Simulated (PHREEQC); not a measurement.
Synthetic water in mg/kgw, 65 °C, pH 7.9, pe 8.2:

```
constituent         mg/kgw
------------------  ------
Na                    2090
K                    0.702
Ca                     230
Mg                    59.2
Cl                    3080
S(6) as SO4            992
Alkalinity as HCO3    11.1
Ba                    1.38
Cd                      70
```

Valence states are taken as typed.

Equilibrium calculation in PHREEQC: ion-association model, wateq4f.dat.

```yaml
ionic_strength: 0.116 mol/kgw
charge_balance_error: 0.4 %
```

```json
[
 {"species": "Na+", "molality": "0.0896", "activity": "0.0679", "log γ": "-0.120"},
 {"species": "Cl-", "molality": "0.0863", "activity": "0.0636", "log γ": "-0.133"},
 {"species": "SO4-2", "molality": "0.00715", "activity": "0.00235", "log γ": "-0.483"},
 {"species": "Ca+2", "molality": "0.00470", "activity": "0.00163", "log γ": "-0.460"},
 {"species": "Mg+2", "molality": "0.00164", "activity": "0.000596", "log γ": "-0.439"},
 {"species": "NaSO4-", "molality": "0.00131", "activity": "0.00100", "log γ": "-0.116"},
 {"species": "CaSO4", "molality": "0.00103", "activity": "0.00106", "log γ": "0.012"},
 {"species": "MgSO4", "molality": "0.000793", "activity": "0.000814", "log γ": "0.012"},
 {"species": "CdCl+", "molality": "0.000358", "activity": "0.000271", "log γ": "-0.121"},
 {"species": "Cd+2", "molality": "0.000121", "activity": "3.96e-5", "log γ": "-0.484"},
 {"species": "HCO3-", "molality": "0.000111", "activity": "8.51e-5", "log γ": "-0.116"},
 {"species": "CdCl2", "molality": "7.95e-5", "activity": "8.17e-5", "log γ": "0.012"},
 {"species": "CdSO4", "molality": "3.24e-5", "activity": "3.33e-5", "log γ": "0.012"},
 {"species": "CdOHCl", "molality": "1.83e-5", "activity": "1.88e-5", "log γ": "0.012"},
 {"species": "K+", "molality": "1.74e-5", "activity": "1.29e-5", "log γ": "-0.133"},
 {"species": "OH-", "molality": "1.30e-5", "activity": "9.53e-6", "log γ": "-0.134"}
]
```

Precipitation was switched off in this run. The solution is supersaturated, for example in Otavite, Barite, so a real one may precipitate; this is no full list. Species that the database lacks are ignored. At this temperature some constants are extrapolated from 25 °C, and those without enthalpy data are left unchanged.
